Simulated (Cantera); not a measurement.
A closed system holds: 1 mol C2F6, 0.015 mol CH4, held at 2273.15 K and 11.0 mbar.

Equilibrium computed with Cantera from the NASA thermochemical tables; the gas is ideal and each condensed phase is pure. Candidate condensed phases: C, C6H6, C7H8, C8H18; 95 gas species. The feed counts by its element totals alone. The tables' values for C2F4 are old estimates; treat these amounts as uncertain. Gases not in the tables: C2F6 and larger saturated fluorocarbons. Equilibrium is a limit: real reactors are often held back by kinetics, nucleation or transport.

Base state: CF2 0.418, CF4 0.294, F 0.242, HF 0.0234, CF3 0.0181, CF 0.00365, C2F2 1.55e-5, C2F4 1.30e-5 (mole fractions); condensed: C(graphite).

What changes in the equilibrium state with this change: CH4 from 0.015 to 0.16 mol?


| species | before | after |
|---|---|---|
| CF2 | 0.418 | 0.348 |
| F | 0.242 | 0.221 |
| HF | 0.0234 | 0.212 |
| CF4 | 0.294 | 0.203 |
| CF3 | 0.0181 | 0.0137 |
| C2F4 | 1.30e-5 | 8.94e-6 |
| C2F2 | 1.55e-5 | 1.29e-5 |
| CF | 0.00365 | 0.00333 |
| C(graphite), mol | 0.130 | 0.443 |
